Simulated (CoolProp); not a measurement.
A single-stage vapour-compression cycle with the fluid: evaporating at 299.15 K (dew point), condensing at 351.15 K (bubble point), superheat 8 K, subcooling 2 K, compressor efficiency 0.85, no pressure losses. The same conditions are run with several fluids, on thermodynamics alone (safety and materials aside).

Computed with CoolProp (reference Helmholtz-energy equation of state of each fluid (R227EA: Lemmon 2016; trans-2-butene: Lemmon 2005; chloromethane (R40): Thol 2014; n-perfluorobutane: Gao 2022; ammonia: Gao 2020; isopentane: Lemmon 2006)).

Problem. Rank R227EA, trans-2-butene, chloromethane (R40), n-perfluorobutane, ammonia, isopentane by cooling COP, highest first.

Solution. chloromethane (R40) (3.90), trans-2-butene (3.87), isopentane (3.84), ammonia (3.80), R227EA (2.81), n-perfluorobutane (2.46)

```
fluid                pressure ratio  discharge temperature (K)  refrigerating effect (kJ/kg)  volumetric capacity (kJ/m³)
-------------------  --------------  -------------------------  ----------------------------  ---------------------------
R227EA                         3.79                      351.2                          53.7                         1920
trans-2-butene                 3.94                      360.3                           270                         1540
chloromethane (R40)            3.55                      406.1                           295                         3850
n-perfluorobutane              4.00                      351.1                          34.6                          980
ammonia                        3.83                      429.0                           931                         7170
isopentane                     4.58                      351.1                           237                          663
```

The compression ends wet for: R227EA; n-perfluorobutane; isopentane.
